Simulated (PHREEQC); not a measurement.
Part of a PHREEQC output (ion-association model, wateq4f.dat) (species under 1e-09 mol/kgw left out):

```
Initial solution 1.

-----------------------------Solution composition------------------------------

	Elements           Molality       Moles

	C(4)              2.036e-01   2.036e-01  Equilibrium with CO2(g)
	K                 2.580e-01   2.580e-01
	Na                2.600e-01   2.600e-01
	P                 8.600e-02   8.600e-02
	Si                3.300e-05   3.300e-05

----------------------------Description of solution----------------------------

                                       pH  =   9.941      Charge balance
                                       pe  =   4.000
                        Activity of water  =   0.988
                 Ionic strength (mol/kgw)  =   5.975e-01
                       Mass of water (kg)  =   1.000e+00
                 Total alkalinity (eq/kg)  =   4.320e-01
                       Total CO2 (mol/kg)  =   2.036e-01
                       Temperature (°C)  =  25.00
                  Electrical balance (eq)  =   1.614e-12
 Percent error, 100*(Cat-|An|)/(Cat+|An|)  =   0.00
                               Iterations  =   9
                                  Total H  = 1.111599e+02
                                  Total O  = 5.646114e+01

----------------------------Distribution of species----------------------------

                                               Log       Log       Log    mole V
   Species          Molality    Activity  Molality  Activity     Gamma  cm³/mol

   OH-             1.397e-04   8.637e-05    -3.855    -4.064    -0.209     (0)
   H2O             5.551e+01   9.876e-01     1.744    -0.005     0.000     18.07
C(4)          2.036e-01
   CO3-2           7.827e-02   1.693e-02    -1.106    -1.771    -0.665     (0)
   NaCO3-          6.198e-02   4.226e-02    -1.208    -1.374    -0.166     (0)
   HCO3-           6.058e-02   4.131e-02    -1.218    -1.384    -0.166     (0)
   NaHCO3          2.715e-03   3.115e-03    -2.566    -2.507     0.060     (0)
   CO2             9.382e-06   1.077e-05    -5.028    -4.968     0.060     (0)
K             2.580e-01
   K+              2.514e-01   1.587e-01    -0.600    -0.799    -0.200     (0)
   KHPO4-          6.575e-03   4.483e-03    -2.182    -2.348    -0.166     (0)
Na            2.600e-01
   Na+             1.898e-01   1.341e-01    -0.722    -0.873    -0.151     (0)
   NaCO3-          6.198e-02   4.226e-02    -1.208    -1.374    -0.166     (0)
   NaHPO4-         5.555e-03   3.788e-03    -2.255    -2.422    -0.166     (0)
   NaHCO3          2.715e-03   3.115e-03    -2.566    -2.507     0.060     (0)
P             8.600e-02
   HPO4-2          7.174e-02   1.449e-02    -1.144    -1.839    -0.695     (0)
   KHPO4-          6.575e-03   4.483e-03    -2.182    -2.348    -0.166     (0)
   NaHPO4-         5.555e-03   3.788e-03    -2.255    -2.422    -0.166     (0)
   PO4-3           2.087e-03   5.705e-05    -2.680    -4.244    -1.563     (0)
   H2PO4-          3.917e-05   2.671e-05    -4.407    -4.573    -0.166     (0)
Si            3.300e-05
   H3SiO4-         2.303e-05   1.468e-05    -4.638    -4.833    -0.196     (0)
   H4SiO4          9.931e-06   1.140e-05    -5.003    -4.943     0.060     (0)
   H2SiO4-2        4.034e-08   8.723e-09    -7.394    -8.059    -0.665     (0)

------------------------------Saturation indices-------------------------------

  Phase               SI** log IAP   log K(298 K,   1 atm)

  Chalcedony       -1.38     -4.93   -3.55  SiO2
  CO2(g)           -3.50     -4.97   -1.47  CO2
  Cristobalite     -1.35     -4.93   -3.59  SiO2
  H2(g)           -27.88    -31.03   -3.15  H2
  H2O(g)           -1.52     -0.01    1.51  H2O
  Nahcolite        -1.71     -2.26   -0.55  NaHCO3
  Natron           -2.26     -3.57   -1.31  Na2CO3:10H2O
  O2(g)           -27.43    -30.33   -2.89  O2
  Quartz           -0.95     -4.93   -3.98  SiO2
  Silicagel        -1.91     -4.93   -3.02  SiO2
  SiO2(a)          -2.22     -4.93   -2.71  SiO2
  Thermonatrite    -3.65     -3.52    0.12  Na2CO3:H2O
  Trona            -4.99     -5.78   -0.80  NaHCO3:Na2CO3:2H2O

**For a gas, SI = log10(fugacity). Fugacity = pressure * phi / 1 atm.
  For ideal gases, phi = 1.
```

**Question.** What share of the K does its main species hold, and what mean charge does dissolved K carry?

**Answer.** K+ holds 97 % of the K; over all its species the charge per K is 0.95.

No solid was allowed to form. H3PO4, which wateq4f.dat lacks, is added to it with the constant of phreeqc.dat. Rows of some solids may be left out of the saturation table. The pe isn't typed and stays at its default of 4, so the indices of metals, sulfur and redox gases mean little.
